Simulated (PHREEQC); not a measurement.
Part of a PHREEQC output (ion-association model, wateq4f.dat) (species under 1e-09 mol/kgw left out):

```
Initial solution 1.

-----------------------------Solution composition------------------------------

	Elements           Molality       Moles

	B                 1.500e-03   1.500e-03
	Ni                1.100e-02   1.100e-02
	S(6)              1.100e-02   1.100e-02

----------------------------Description of solution----------------------------

                                       pH  =   6.022      Charge balance
                                       pe  =   4.000
                        Activity of water  =   1.000
                 Ionic strength (mol/kgw)  =   3.149e-02
                       Mass of water (kg)  =   1.000e+00
                 Total alkalinity (eq/kg)  =  -6.765e-19
                       Temperature (°C)  =  20.00
                  Electrical balance (eq)  =  -6.939e-18
 Percent error, 100*(Cat-|An|)/(Cat+|An|)  =  -0.00
                               Iterations  =   5
                                  Total H  = 1.110169e+02
                                  Total O  = 5.555472e+01

----------------------------Distribution of species----------------------------

                                               Log       Log       Log    mole V
   Species          Molality    Activity  Molality  Activity     Gamma  cm³/mol

   H+              1.089e-06   9.511e-07    -5.963    -6.022    -0.059      0.00
   OH-             8.473e-09   7.136e-09    -8.072    -8.147    -0.075     (0)
   H2O             5.551e+01   9.997e-01     1.744    -0.000     0.000     18.05
B             1.500e-03
   H3BO3           1.499e-03   1.510e-03    -2.824    -2.821     0.003     (0)
   H2BO3-          9.972e-07   8.326e-07    -6.001    -6.080    -0.078     (0)
Ni            1.100e-02
   Ni+2            7.873e-03   4.077e-03    -2.104    -2.390    -0.286     (0)
   NiSO4           3.125e-03   3.148e-03    -2.505    -2.502     0.003     (0)
   Ni(SO4)2-2      1.411e-06   7.306e-07    -5.851    -6.136    -0.286     (0)
   NiOH+           4.877e-07   4.137e-07    -6.312    -6.383    -0.071     (0)
S(6)          1.100e-02
   SO4-2           7.872e-03   4.137e-03    -2.104    -2.383    -0.279     (0)
   NiSO4           3.125e-03   3.148e-03    -2.505    -2.502     0.003     (0)
   Ni(SO4)2-2      1.411e-06   7.306e-07    -5.851    -6.136    -0.286     (0)
   HSO4-           4.050e-07   3.438e-07    -6.393    -6.464    -0.071     (0)

------------------------------Saturation indices-------------------------------

  Phase               SI** log IAP   log K(293 K,   1 atm)

  Bunsenite        -3.10      9.65   12.75  NiO
  H2(g)           -20.04    -23.17   -3.13  H2
  H2O(g)           -1.64     -0.00    1.64  H2O
  Morenosite       -2.38     -4.77   -2.40  NiSO4:7H2O
  Ni(OH)2          -0.77      9.65   10.42  Ni(OH)2
  Ni4(OH)6SO4      -7.81     24.19   32.00  Ni4(OH)6SO4
  O2(g)           -44.82    -47.68   -2.85  O2
  Retgersite       -2.72     -4.77   -2.05  NiSO4:6H2O

**For a gas, SI = log10(fugacity). Fugacity = pressure * phi / 1 atm.
  For ideal gases, phi = 1.
```

### Question
What share of the S does its main species hold, and what mean charge does dissolved S carry?

### Answer
SO4-2 holds 72 % of the S; over all its species the charge per S is -1.43.

No solid was allowed to form. Complexes and solids missing from the database can't appear. Rows of some solids may be left out of the saturation table. The pe isn't typed and stays at its default of 4, so the indices of metals, sulfur and redox gases mean little.
